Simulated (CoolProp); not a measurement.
The fluid at 260.48 K and 0.654 MPa is compressed adiabatically to 5 MPa with isentropic efficiency 0.8. The same conditions are run with several fluids, on thermodynamics alone (safety and materials aside).

Model: reference Helmholtz-energy equation of state of each fluid (ethane: Bücker 2006; CHF3 (R23): Penoncello 2003; nitrogen: Span 2000; C2F6 (R116): Lemmon 2006), in CoolProp.

Rank ethane, CHF3 (R23), nitrogen, C2F6 (R116) by work (kJ/kg), highest first.

nitrogen (269), ethane (192), CHF3 (R23) (83.0), C2F6 (R116) (33.1)

```json
[
 {"fluid": "ethane", "final temperature (K)": "389.2", "final density (kg/m³)": "55.7"},
 {"fluid": "CHF3 (R23)", "final temperature (K)": "391.9", "final density (kg/m³)": "125"},
 {"fluid": "nitrogen", "final temperature (K)": "516.9", "final density (kg/m³)": "31.9"},
 {"fluid": "C2F6 (R116)", "final temperature (K)": "339.3", "final density (kg/m³)": "398"}
]
```
